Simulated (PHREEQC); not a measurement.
Make-up at 25 °C: 0.013 mol/kgw NaAsO2, 0.00013 mol/kgw H3PO4 and 0.2 mol/kgw KHSO4. Closed to the air; pH follows from the charge balance.

Computed with PHREEQC (ion-association model, wateq4f.dat).

No solid was allowed to form.

**Question.** Predict the pH, activity of water.

**Answer.** pH 1.27; activity of water 0.992.

**Question.** In which forms is As present?

**Answer.** H3AsO3 96 %, H4AsO3+ 3.8 % of the As.

Complexes and solids missing from the database can't appear. H3PO4, which wateq4f.dat lacks, is added to it with the constant of phreeqc.dat.
